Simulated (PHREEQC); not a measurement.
PHREEQC input (ion-association model, phreeqc.dat):

```
SOLUTION 1
  temp 25
  units mol/kgw
  pH 7 charge
  Cl 0.00324
  Fe(3) 0.00108
  S(6) 0.012
  Na 0.024
END
```

Output (species under 1e-08 mol/kgw left out):

```
Initial solution 1.

-----------------------------Solution composition------------------------------

	Elements           Molality       Moles

	Cl                3.240e-03   3.240e-03
	Fe(3)             1.080e-03   1.080e-03
	Na                2.400e-02   2.400e-02
	S(6)              1.200e-02   1.200e-02

----------------------------Description of solution----------------------------

                                       pH  =   3.456      Charge balance
                                       pe  =   4.000
    Specific Conductance (µS/cm,  25°C)  = 2724
                        Density (g/cm³)  =   0.99872
                               Volume (L)  =   1.00317
                        Activity of water  =   0.999
                 Ionic strength (mol/kgw)  =   3.610e-02
                       Mass of water (kg)  =   1.000e+00
                 Total alkalinity (eq/kg)  =  -2.160e-03
                       Temperature (°C)  =  25.00
                  Electrical balance (eq)  =   1.388e-17
 Percent error, 100*(Cat-|An|)/(Cat+|An|)  =   0.00
                               Iterations  =  10
                                  Total H  = 1.110137e+02
                                  Total O  = 5.555484e+01

----------------------------Distribution of species----------------------------

                                               Log       Log       Log    mole V
   Species          Molality    Activity  Molality  Activity     Gamma  cm³/mol

   H+              4.033e-04   3.496e-04    -3.394    -3.456    -0.062      0.00
   H2O             5.551e+01   9.993e-01     1.744    -0.000     0.000     18.07
Cl            3.240e-03
   Cl-             3.239e-03   2.704e-03    -2.490    -2.568    -0.078     18.22
   FeCl+2          1.237e-06   6.265e-07    -5.908    -6.203    -0.295     (0)
Fe(3)         1.080e-03
   FeSO4+          5.292e-04   4.464e-04    -3.276    -3.350    -0.074     (0)
   FeOH+2          2.796e-04   1.416e-04    -3.554    -3.849    -0.295     (0)
   Fe(OH)2+        1.584e-04   1.340e-04    -3.800    -3.873    -0.072     (0)
   Fe(SO4)2-       6.173e-05   5.183e-05    -4.210    -4.285    -0.076     (0)
   Fe+3            2.776e-05   7.672e-06    -4.557    -5.115    -0.558     (0)
   Fe2(OH)2+4      8.845e-06   5.397e-07    -5.053    -6.268    -1.215     (0)
   FeCl+2          1.237e-06   6.265e-07    -5.908    -6.203    -0.295     (0)
   Fe3(OH)4+5      1.194e-06   1.511e-08    -5.923    -7.821    -1.898     (0)
   FeHSO4+2        8.408e-07   4.179e-07    -6.075    -6.379    -0.304     (0)
   Fe(OH)3         4.895e-08   4.936e-08    -7.310    -7.307     0.004     (0)
Na            2.400e-02
   Na+             2.338e-02   1.971e-02    -1.631    -1.705    -0.074     -1.26
   NaSO4-          6.193e-04   5.241e-04    -3.208    -3.281    -0.072     15.14
S(6)          1.200e-02
   SO4-2           1.051e-02   5.307e-03    -1.978    -2.275    -0.297     15.11
   NaSO4-          6.193e-04   5.241e-04    -3.208    -3.281    -0.072     15.14
   FeSO4+          5.292e-04   4.464e-04    -3.276    -3.350    -0.074     (0)
   HSO4-           2.148e-04   1.804e-04    -3.668    -3.744    -0.076     40.42
   Fe(SO4)2-       6.173e-05   5.183e-05    -4.210    -4.285    -0.076     (0)
   FeHSO4+2        8.408e-07   4.179e-07    -6.075    -6.379    -0.304     (0)

------------------------------Saturation indices-------------------------------

  Phase               SI** log IAP   log K(298 K,   1 atm)

  Fe(OH)3(a)        0.36      5.25    4.89  Fe(OH)3
  Goethite          6.25      5.25   -1.00  FeOOH
  H2(g)           -14.96    -18.06   -3.10  H2
  H2O(g)           -1.50     -0.00    1.50  H2O
  Halite           -5.84     -4.27    1.57  NaCl
  Hematite         14.52     10.51   -4.01  Fe2O3
  O2(g)           -53.36    -56.25   -2.89  O2

**For a gas, SI = log10(fugacity). Fugacity = pressure * phi / 1 atm.
  For ideal gases, phi = 1.
```

No solid was allowed to form. Saturation is exceeded, for instance for Fe(OH)3(a), Hematite (slow to form); the values hold only as long as no solid forms. Rows of some solids may be left out of the saturation table. The pe isn't typed and stays at its default of 4, so the indices of metals, sulfur and redox gases mean little. The printed conductance leaves out ions that have no diffusion coefficient in the database.
